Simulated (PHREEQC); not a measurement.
0.04 mol of Quartz (SiO2) reacts with 1 kg of water holding 1.1 mmol/kgw NaCl at 80 °C by the database's rate law, with 4.2 m² per mol, salt factor 2.7. O2 is buffered at 0.21 atm. CO2 is held at log p = -3.4 (atm). The run lets Halite precipitate or redissolve, and no other solid.

Computed with PHREEQC (ion-association model, phreeqc.dat).

Predict SI of Quartz at time (s) = 3120000, 3750000, 6880000, 8120000.


```csv
time (s),SI of Quartz
3120000,-1.79
3750000,-1.71
6880000,-1.45
8120000,-1.38
```

At this temperature some constants are extrapolated from 25 °C, and those without enthalpy data are left unchanged.
